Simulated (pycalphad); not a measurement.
Source of the numbers: pycalphad with the COST 507 light-alloy database (1999); pressure 1 atm. The database dates from 1999; later assessments differ in places, in temperatures and in the compounds included. Phase fractions are per mole of atoms. Kinetics are ignored, which matters at the lower temperatures.

Problem. Give the equilibrium state of B-7.025N (wt.%) at 550 K.

Solution. 
```
T = 550.00 K, P = 101325 Pa, N = 1 mol of atoms
G = -18249 J/mol, H = -9731 J/mol, S = 15.49 J/(mol K)  (SER reference)
chemical potentials (J/mol): B -4485, N -254297
phase             fraction       x(B)       x(N)
BETA_RHOMBO_B       0.8898     1.0000       none
BN_HP4              0.1102     0.5000     0.5000
```

Problem. Give the equilibrium state of B-7.025N (wt.%) at 3000 K.

Solution. 
```
T = 3000.00 K, P = 101325 Pa, N = 1 mol of atoms
G = -135265 J/mol, H = 118864 J/mol, S = 84.71 J/(mol K)  (SER reference)
chemical potentials (J/mol): B -122519, N -353844
phase             fraction       x(B)       x(N)
LIQUID              0.9449     0.9999   0.000121
GAS                 0.0551     0.0015     0.9985
```

Database names, with the compositions (at.%) that they take in these runs: BN_HP4: B 50 N 50. BETA_RHOMBO_B is β-boron. An entry "none" or "no" means that the model of the phase leaves that element out.
